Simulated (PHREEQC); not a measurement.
Part of a PHREEQC output (ion-association model, wateq4f.dat) (species under 1e-09 mol/kgw left out):

```
Initial solution 1.

-----------------------------Solution composition------------------------------

	Elements           Molality       Moles

	Cl                1.100e-04   1.100e-04
	Na                1.100e-04   1.100e-04
	S(6)              1.000e-02   1.000e-02
	Zn                1.000e-02   1.000e-02

----------------------------Description of solution----------------------------

                                       pH  =   5.750      Charge balance
                                       pe  =   4.000
                        Activity of water  =   1.000
                 Ionic strength (mol/kgw)  =   2.699e-02
                       Mass of water (kg)  =   1.000e+00
                 Total alkalinity (eq/kg)  =   1.060e-14
                       Temperature (°C)  =  25.00
                  Electrical balance (eq)  =   1.244e-13
 Percent error, 100*(Cat-|An|)/(Cat+|An|)  =   0.00
                               Iterations  =   5
                                  Total H  = 1.110124e+02
                                  Total O  = 5.554622e+01

----------------------------Distribution of species----------------------------

                                               Log       Log       Log    mole V
   Species          Molality    Activity  Molality  Activity     Gamma  cm³/mol

   H+              2.026e-06   1.779e-06    -5.693    -5.750    -0.056      0.00
   OH-             6.617e-09   5.626e-09    -8.179    -8.250    -0.070     (0)
   H2O             5.551e+01   9.997e-01     1.744    -0.000     0.000     18.07
Cl            1.100e-04
   Cl-             1.089e-04   9.267e-05    -3.963    -4.033    -0.070     (0)
   ZnCl+           1.096e-06   9.355e-07    -5.960    -6.029    -0.069     (0)
   ZnOHCl          6.428e-09   6.468e-09    -8.192    -8.189     0.003     (0)
Na            1.100e-04
   Na+             1.081e-04   9.265e-05    -3.966    -4.033    -0.067     (0)
   NaSO4-          1.919e-06   1.652e-06    -5.717    -5.782    -0.065     (0)
S(6)          1.000e-02
   SO4-2           6.550e-03   3.558e-03    -2.184    -2.449    -0.265     (0)
   ZnSO4           3.109e-03   3.128e-03    -2.507    -2.505     0.003     (0)
   Zn(SO4)2-2      1.690e-04   9.048e-05    -3.772    -4.043    -0.271     (0)
   NaSO4-          1.919e-06   1.652e-06    -5.717    -5.782    -0.065     (0)
   HSO4-           7.188e-07   6.154e-07    -6.143    -6.211    -0.067     (0)
Zn            1.000e-02
   Zn+2            6.718e-03   3.750e-03    -2.173    -2.426    -0.253     (0)
   ZnSO4           3.109e-03   3.128e-03    -2.507    -2.505     0.003     (0)
   Zn(SO4)2-2      1.690e-04   9.048e-05    -3.772    -4.043    -0.271     (0)
   ZnOH+           2.702e-06   2.311e-06    -5.568    -5.636    -0.068     (0)
   ZnCl+           1.096e-06   9.355e-07    -5.960    -6.029    -0.069     (0)
   Zn(OH)2         1.482e-08   1.491e-08    -7.829    -7.826     0.003     (0)
   ZnOHCl          6.428e-09   6.468e-09    -8.192    -8.189     0.003     (0)

------------------------------Saturation indices-------------------------------

  Phase               SI** log IAP   log K(298 K,   1 atm)

  Bianchite        -3.11     -4.88   -1.76  ZnSO4:6H2O
  Goslarite        -2.92     -4.88   -1.96  ZnSO4:7H2O
  H2(g)           -19.50    -22.65   -3.15  H2
  H2O(g)           -1.51     -0.00    1.51  H2O
  Halite           -9.65     -8.07    1.58  NaCl
  Mirabilite       -9.40    -10.52   -1.11  Na2SO4:10H2O
  O2(g)           -44.19    -47.08   -2.89  O2
  Thenardite      -10.34    -10.52   -0.18  Na2SO4
  Zincite(c)       -2.07      9.07   11.14  ZnO
  Zincosite        -7.88     -4.87    3.01  ZnSO4
  Zn(OH)2-a        -3.38      9.07   12.45  Zn(OH)2
  Zn(OH)2-b        -2.68      9.07   11.75  Zn(OH)2
  Zn(OH)2-c        -3.13      9.07   12.20  Zn(OH)2
  Zn(OH)2-e        -2.43      9.07   11.50  Zn(OH)2
  Zn(OH)2-g        -2.64      9.07   11.71  Zn(OH)2
  Zn2(OH)2SO4      -3.30      4.20    7.50  Zn2(OH)2SO4
  Zn2(OH)3Cl       -6.84      8.36   15.20  Zn2(OH)3Cl
  Zn3O(SO4)2      -19.70     -0.68   19.02  ZnO:2ZnSO4
  Zn4(OH)6SO4      -6.05     22.35   28.40  Zn4(OH)6SO4
  Zn5(OH)8Cl2     -12.70     25.80   38.50  Zn5(OH)8Cl2
  ZnCl2           -17.52    -10.49    7.03  ZnCl2
  ZnMetal         -36.18    -10.43   25.76  Zn
  ZnO(a)           -2.24      9.07   11.31  ZnO
  ZnSO4:H2O        -4.30     -4.87   -0.57  ZnSO4:H2O

**For a gas, SI = log10(fugacity). Fugacity = pressure * phi / 1 atm.
  For ideal gases, phi = 1.
```

### Question
What share of the S does its main species hold, and what mean charge does dissolved S carry?

### Answer
SO4-2 holds 66 % of the S; over all its species the charge per S is -1.34.

No solid was allowed to form. Rows of some solids may be left out of the saturation table. The pe isn't typed and stays at its default of 4, so the indices of metals, sulfur and redox gases mean little.
